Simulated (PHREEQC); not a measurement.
PHREEQC input (ion-association model, wateq4f.dat):

```
SOLUTION_SPECIES
  PO4-3 + 3H+ = H3PO4  # constants of phreeqc.dat
    -log_k 21.721
    -delta_h -10.1 kJ
SOLUTION 1
  temp 20
  units mol/kgw
  pH 7 charge
  F 0.183
  Na 0.043
  Si 1.4e-06
  P 3.4e-05
END
```

Output (species under 1e-10 mol/kgw left out):

```
Initial solution 1.

-----------------------------Solution composition------------------------------

	Elements           Molality       Moles

	F                 1.830e-01   1.830e-01
	Na                4.300e-02   4.300e-02
	P                 3.400e-05   3.400e-05
	Si                1.400e-06   1.400e-06

----------------------------Description of solution----------------------------

                                       pH  =   2.662      Charge balance
                                       pe  =   4.000
                        Activity of water  =   0.997
                 Ionic strength (mol/kgw)  =   4.497e-02
                       Mass of water (kg)  =   1.000e+00
                 Total alkalinity (eq/kg)  =  -1.400e-01
                       Temperature (°C)  =  20.00
                  Electrical balance (eq)  =  -3.914e-17
 Percent error, 100*(Cat-|An|)/(Cat+|An|)  =  -0.00
                               Iterations  =  20
                                  Total H  = 1.111525e+02
                                  Total O  = 5.550635e+01

----------------------------Distribution of species----------------------------

                                               Log       Log       Log    mole V
   Species          Molality    Activity  Molality  Activity     Gamma  cm³/mol

   H+              2.537e-03   2.179e-03    -2.596    -2.662    -0.066      0.00
   H2O             5.551e+01   9.967e-01     1.744    -0.001     0.000     18.05
F             1.830e-01
   HF              8.325e-02   8.412e-02    -1.080    -1.075     0.004     (0)
   F-              3.432e-02   2.814e-02    -1.464    -1.551    -0.086     (0)
   H2F2            2.181e-02   2.203e-02    -1.661    -1.657     0.004     (0)
   HF2-            1.062e-02   8.708e-03    -1.974    -2.060    -0.086     (0)
   NaF             5.649e-04   5.707e-04    -3.248    -3.244     0.004     (0)
   SiF6-2          1.400e-06   6.726e-07    -5.854    -6.172    -0.318     (0)
Na            4.300e-02
   Na+             4.244e-02   3.525e-02    -1.372    -1.453    -0.081     (0)
   NaF             5.649e-04   5.707e-04    -3.248    -3.244     0.004     (0)
P             3.400e-05
   H2PO4-          2.720e-05   2.273e-05    -4.565    -4.643    -0.078     (0)
   H3PO4           6.794e-06   6.864e-06    -5.168    -5.163     0.004     (0)
   HPO4-2          1.310e-09   6.295e-10    -8.883    -9.201    -0.318     (0)
Si            1.400e-06
   SiF6-2          1.400e-06   6.726e-07    -5.854    -6.172    -0.318     (0)

------------------------------Saturation indices-------------------------------

  Phase               SI** log IAP   log K(293 K,   1 atm)

  Chalcedony      -13.00    -16.61   -3.61  SiO2
  Cristobalite    -12.95    -16.61   -3.66  SiO2
  H2(g)           -13.32    -16.45   -3.13  H2
  H2O(g)           -1.64     -0.00    1.64  H2O
  O2(g)           -58.27    -61.12   -2.85  O2
  Quartz          -12.55    -16.61   -4.06  SiO2
  Silicagel       -13.53    -16.61   -3.07  SiO2
  SiO2(a)         -13.85    -16.61   -2.75  SiO2

**For a gas, SI = log10(fugacity). Fugacity = pressure * phi / 1 atm.
  For ideal gases, phi = 1.
```

No solid was allowed to form. wateq4f.dat counts part of the HF as a dimer, H2F2, which phreeqc.dat doesn't know; its constant is uncertain. H3PO4, which wateq4f.dat lacks, is added to it with the constant of phreeqc.dat. SiF6-2 is the database's only silicon fluoride. Rows of some solids may be left out of the saturation table. The pe isn't typed and stays at its default of 4, so the indices of metals, sulfur and redox gases mean little.
